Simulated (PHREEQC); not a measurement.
PHREEQC input (ion-association model, wateq4f.dat):

```
SOLUTION 1
  temp 25
  units mol/kgw
  pH 7 charge
  F 0.0313
  N(-3) 0.013
  Cl 0.27
END
```

Output (species under 1e-12 mol/kgw left out):

```
Initial solution 1.

-----------------------------Solution composition------------------------------

	Elements           Molality       Moles

	Cl                2.700e-01   2.700e-01
	F                 3.130e-02   3.130e-02
	N(-3)             1.300e-02   1.300e-02

----------------------------Description of solution----------------------------

                                       pH  =   0.694      Charge balance
                                       pe  =   4.000
                        Activity of water  =   0.990
                 Ionic strength (mol/kgw)  =   2.702e-01
                       Mass of water (kg)  =   1.000e+00
                 Total alkalinity (eq/kg)  =  -2.883e-01
                       Temperature (°C)  =  25.00
                  Electrical balance (eq)  =  -2.127e-14
 Percent error, 100*(Cat-|An|)/(Cat+|An|)  =  -0.00
                               Iterations  =  10
                                  Total H  = 1.113527e+02
                                  Total O  = 5.550622e+01

----------------------------Distribution of species----------------------------

                                               Log       Log       Log    mole V
   Species          Molality    Activity  Molality  Activity     Gamma  cm³/mol

   H+              2.572e-01   2.022e-01    -0.590    -0.694    -0.105      0.00
   H2O             5.551e+01   9.903e-01     1.744    -0.004     0.000     18.07
Cl            2.700e-01
   Cl-             2.700e-01   1.860e-01    -0.569    -0.731    -0.162     (0)
F             3.130e-02
   HF              2.707e-02   2.880e-02    -1.568    -1.541     0.027     (0)
   H2F2            2.032e-03   2.162e-03    -2.692    -2.665     0.027     (0)
   F-              1.392e-04   9.501e-05    -3.856    -4.022    -0.166     (0)
   HF2-            1.539e-05   1.050e-05    -4.813    -4.979    -0.166     (0)
N(-3)         1.300e-02
   NH4+            1.300e-02   9.569e-03    -1.886    -2.019    -0.133     (0)
   NH3             2.697e-11   2.697e-11   -10.569   -10.569     0.000     (0)

------------------------------Saturation indices-------------------------------

  Phase               SI** log IAP   log K(298 K,   1 atm)

  H2(g)            -9.39    -12.54   -3.15  H2
  H2O(g)           -1.51     -0.00    1.51  H2O
  NH3(g)          -12.34    -10.57    1.77  NH3
  O2(g)           -64.42    -67.31   -2.89  O2

**For a gas, SI = log10(fugacity). Fugacity = pressure * phi / 1 atm.
  For ideal gases, phi = 1.
```

No solid was allowed to form. Complexes and solids missing from the database can't appear. wateq4f.dat counts part of the HF as a dimer, H2F2, which phreeqc.dat doesn't know; its constant is uncertain. Rows of some solids may be left out of the saturation table. The pe isn't typed and stays at its default of 4, so the indices of metals, sulfur and redox gases mean little.
